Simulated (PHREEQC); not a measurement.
Part of a PHREEQC output (ion-association model, phreeqc.dat) (species under 1e-09 mol/kgw left out):

```
Initial solution 1.

-----------------------------Solution composition------------------------------

	Elements           Molality       Moles

	Ca                3.810e-03   3.810e-03
	Cl                4.740e-03   4.740e-03
	F                 1.580e-04   1.580e-04
	K                 1.160e-04   1.160e-04
	Mg                2.390e-03   2.390e-03
	Na                2.750e-04   2.750e-04
	S(6)              1.910e-02   1.910e-02

----------------------------Description of solution----------------------------

                                       pH  =   1.950
                                       pe  =   9.800
    Specific Conductance (µS/cm,  15°C)  = 4977
                        Density (g/cm³)  =   1.00094
                               Volume (L)  =   1.00130
                        Activity of water  =   0.999
                 Ionic strength (mol/kgw)  =   4.287e-02
                       Mass of water (kg)  =   1.000e+00
                 Total alkalinity (eq/kg)  =  -1.908e-02
                       Temperature (°C)  =  15.00
                  Electrical balance (eq)  =  -1.123e-02
 Percent error, 100*(Cat-|An|)/(Cat+|An|)  = -20.45
                               Iterations  =   4
                                  Total H  = 1.110315e+02
                                  Total O  = 5.558262e+01

----------------------------Distribution of species----------------------------

                                               Log       Log       Log    mole V
   Species          Molality    Activity  Molality  Activity     Gamma  cm³/mol

   H+              1.302e-02   1.122e-02    -1.885    -1.950    -0.065      0.00
   H2O             5.551e+01   9.993e-01     1.744    -0.000     0.000     18.03
Ca            3.810e-03
   Ca+2            2.577e-03   1.281e-03    -2.589    -2.892    -0.303    -17.86
   CaSO4           1.144e-03   1.155e-03    -2.942    -2.937     0.004      7.06
   CaHSO4+         8.973e-05   7.470e-05    -4.047    -4.127    -0.080     (0)
Cl            4.740e-03
   Cl-             4.740e-03   3.918e-03    -2.324    -2.407    -0.083     17.83
F             1.580e-04
   HF              1.449e-04   1.463e-04    -3.839    -3.835     0.004     11.97
   F-              1.258e-05   1.037e-05    -4.900    -4.984    -0.084     -1.35
   MgF+            5.539e-07   4.611e-07    -6.257    -6.336    -0.080    -10.47
   HF2-            6.387e-09   5.317e-09    -8.195    -8.274    -0.080     21.64
   NaF             1.324e-09   1.337e-09    -8.878    -8.874     0.004      6.83
K             1.160e-04
   K+              1.124e-04   9.281e-05    -3.949    -4.032    -0.083      8.77
   KSO4-           3.553e-06   2.982e-06    -5.449    -5.525    -0.076     33.93
Mg            2.390e-03
   Mg+2            1.599e-03   8.119e-04    -2.796    -3.090    -0.294    -21.01
   MgSO4           7.909e-04   7.987e-04    -3.102    -3.098     0.004      5.40
   MgF+            5.539e-07   4.611e-07    -6.257    -6.336    -0.080    -10.47
Na            2.750e-04
   Na+             2.681e-04   2.241e-04    -3.572    -3.650    -0.078     -1.84
   NaSO4-          6.866e-06   5.762e-06    -5.163    -5.239    -0.076     15.44
   NaF             1.324e-09   1.337e-09    -8.878    -8.874     0.004      6.83
S(6)          1.910e-02
   SO4-2           1.124e-02   5.478e-03    -1.949    -2.261    -0.312     13.49
   HSO4-           5.825e-03   4.849e-03    -2.235    -2.314    -0.080     39.60
   CaSO4           1.144e-03   1.155e-03    -2.942    -2.937     0.004      7.06
   MgSO4           7.909e-04   7.987e-04    -3.102    -3.098     0.004      5.40
   CaHSO4+         8.973e-05   7.470e-05    -4.047    -4.127    -0.080     (0)
   NaSO4-          6.866e-06   5.762e-06    -5.163    -5.239    -0.076     15.44
   KSO4-           3.553e-06   2.982e-06    -5.449    -5.525    -0.076     33.93

------------------------------Saturation indices-------------------------------

  Phase               SI** log IAP   log K(288 K,   1 atm)

  Fluorite         -2.14    -12.86  -10.73  CaF2
  Gypsum           -0.57     -5.15   -4.58  CaSO4:2H2O
  H2(g)           -23.53    -26.61   -3.07  H2
  H2O(g)           -1.77     -0.00    1.77  H2O
  Halite           -7.62     -6.06    1.56  NaCl
  O2(g)           -39.70    -42.51   -2.81  O2
  Sylvite          -7.29     -6.44    0.85  KCl

**For a gas, SI = log10(fugacity). Fugacity = pressure * phi / 1 atm.
  For ideal gases, phi = 1.
```

**Question.** What share of the Na does its main species hold, and what mean charge does dissolved Na carry?

**Answer.** Na+ holds 98 % of the Na; over all its species the charge per Na is 0.95.

No solid was allowed to form. Species that the database lacks are ignored. Rows of some solids may be left out of the saturation table. Solids whose constants lack an enthalpy keep their 25 °C log K in the table.
